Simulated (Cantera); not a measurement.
A Cantera script and what it prints.

```python
import numpy as np
import cantera as ct

gas_names = """
    O2 N2
""".split()
cond_names = """
    Cr(cr) CrN(s) Cr2N(s) Cr2O3(s)
""".split()


# ... load() reads the species with a 1 bar reference pressure and builds the phases ...
species = {s.name: s for s in load("nasa_gas.yaml", gas_names) + load("nasa_condensed.yaml", cond_names)}
T = 1325
g = {n: (s.thermo.h(T) - T * s.thermo.s(T)) / (ct.gas_constant * T * np.log(10)) for n, s in species.items()}
valid = cond_names  # the entries whose range holds T


def stable(la, lb):
    # potentials (over RT ln 10) of the two non-metals from log10 p(O2) and log10 p(N2) in bar
    mu = {}
    mu["O"] = (g["O2"] + la) / 2
    mu["N"] = (g["N2"] + lb) / 2
    cost = {}
    for n in valid:
        c = species[n].composition
        cost[n] = (g[n] - sum(c.get(e, 0) * m for e, m in mu.items())) / c["Cr"]
    return min(cost, key=cost.get)


results = []
for lb in [1, 0.1, -0.8, -1.8, -2.7, -3.6, -4.5, -5.5, -6.4, -7.3, -8.2, -9.2, -10.1, -11]:
    row = [stable(la, lb) for la in [-26, -24.1, -22.3, -20.4, -18.6, -16.7, -14.9, -13, -11.1, -9.3, -7.4, -5.6, -3.7, -1.9, 0]]
    results.append(row)
    print(f"{lb:6.1f}  " + " ".join(f"{valid.index(n):x}" for n in row))
print("key: " + ", ".join(f"{i:x} {n}" for i, n in enumerate(valid)))
```

Output:

```
   1.0  1 1 1 1 3 3 3 3 3 3 3 3 3 3 3
   0.1  1 1 1 1 3 3 3 3 3 3 3 3 3 3 3
  -0.8  2 2 2 2 3 3 3 3 3 3 3 3 3 3 3
  -1.8  2 2 2 3 3 3 3 3 3 3 3 3 3 3 3
  -2.7  0 0 0 3 3 3 3 3 3 3 3 3 3 3 3
  -3.6  0 0 0 3 3 3 3 3 3 3 3 3 3 3 3
  -4.5  0 0 0 3 3 3 3 3 3 3 3 3 3 3 3
  -5.5  0 0 0 3 3 3 3 3 3 3 3 3 3 3 3
  -6.4  0 0 0 3 3 3 3 3 3 3 3 3 3 3 3
  -7.3  0 0 0 3 3 3 3 3 3 3 3 3 3 3 3
  -8.2  0 0 0 3 3 3 3 3 3 3 3 3 3 3 3
  -9.2  0 0 0 3 3 3 3 3 3 3 3 3 3 3 3
 -10.1  0 0 0 3 3 3 3 3 3 3 3 3 3 3 3
 -11.0  0 0 0 3 3 3 3 3 3 3 3 3 3 3 3
key: 0 Cr(cr), 1 CrN(s), 2 Cr2N(s), 3 Cr2O3(s)
```

Source: NASA polynomial tables (part measured, part estimated), evaluated in Cantera.
